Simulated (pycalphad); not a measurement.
An equivalent pycalphad script:

```python
from pycalphad import Database, equilibrium, calculate, variables as v
import numpy as np
db = Database('COST507.tdb')
comps = ['AL', 'N', 'VA']
phases = ['ALN', 'FCC_A1', 'GAS', 'LIQUID']
eq = equilibrium(db, comps, phases, {v.X('N'): 0.0358, v.T: np.arange(1850, 499, -75), v.P: 101325, v.N: 1}, output=['HM', 'SM'])
```

All values are pycalphad results on the COST 507 light-alloy database (1999) (1 atm), not direct measurements. The database dates from 1999; later assessments differ in places, in temperatures and in the compounds included. Phase fractions are per mole of atoms. Kinetics are ignored, which matters at the lower temperatures.

Results at three of the temperatures:

```
T = 1250.00 K, P = 101325 Pa, N = 1 mol of atoms
G = -71061 J/mol, H = 26252 J/mol, S = 77.85 J/(mol K)  (SER reference)
chemical potentials (J/mol): Al -62005, N -314955
phase             fraction      x(Al)       x(N)
LIQUID              0.9293     0.9995   0.000509
ALN                 0.0707     0.5000     0.5000
```

```
T = 1100.00 K, P = 101325 Pa, N = 1 mol of atoms
G = -59676 J/mol, H = 21565 J/mol, S = 73.86 J/(mol K)  (SER reference)
chemical potentials (J/mol): Al -50194, N -315052
phase             fraction      x(Al)       x(N)
LIQUID              0.9291     0.9996    0.00038
ALN                 0.0709     0.5000     0.5000
```

```
T = 800.00 K, P = 101325 Pa, N = 1 mol of atoms
G = -40362 J/mol, H = 2190 J/mol, S = 53.19 J/(mol K)  (SER reference)
chemical potentials (J/mol): Al -30173, N -314777
phase             fraction      x(Al)       x(N)
FCC_A1              0.9284     1.0000      1e-14
ALN                 0.0716     0.5000     0.5000
```

Changes of the phase set, refined by bisection:

| T (K) | phases above | phases below |
|---|---|---|
| 933.3 | ALN + LIQUID | ALN + FCC_A1 |

Database names, with the compositions (at.%) that they take in these runs: ALN: Al 50 N 50. FCC_A1 is fcc.
